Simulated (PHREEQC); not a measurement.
Predominance of Cd at 25 °C: total Cd 0.004 mol/kgw, in an inert sodium salt; pH is set by adding NaOH or an inert acid, and the ionic strength runs from 0.12 to 0.65 mol/kgw over the map. No CO2 enters from the air. The second axis is log10 of total C(4) in mol/kgw; Cd is present as Cd, under 0.21 atm of O2. Solids allowed: Cd(OH)2, Otavite. Others were left out.  Each point names the form that holds most of the Cd.

Model: ion-association model, wateq4f.dat, run in PHREEQC.

Q: Which form predominates at each of these points? (1) pH 11.88, log total C(4) -4; (2) pH 13, log total C(4) -4.5; (3) pH 6.25, log total C(4) -7; (4) pH 7.94, log total C(4) -1.5; (5) pH 5.69, log total C(4) -2.

A: (1) Cd(OH)2 (solid); (2) Cd(OH)2 (solid); (3) Cd+2; (4) Otavite (solid); (5) Otavite (solid).

Phases and species missing from the database can't appear, and slow reactions may keep a real system off this map.
